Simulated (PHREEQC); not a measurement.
Acid rinse or clean (model solution)

Solution (49 °C): 0.011 mol/kgw HBr, 0.033 mol/kgw NaCl and 0.06 mol/kgw KCl. Closed to the air; pH follows from the charge balance.

Computed with PHREEQC (ion-association model, phreeqc.dat).

### Question
Give the saturation index SI = log(IAP/K) of Sylvite (KCl), Halite (NaCl), before anything precipitates. Which could form?

### Answer
Sylvite -3.51; Halite -4.33. All of them are undersaturated. (pH 2.05.)

At this temperature some constants are extrapolated from 25 °C, and those without enthalpy data are left unchanged.
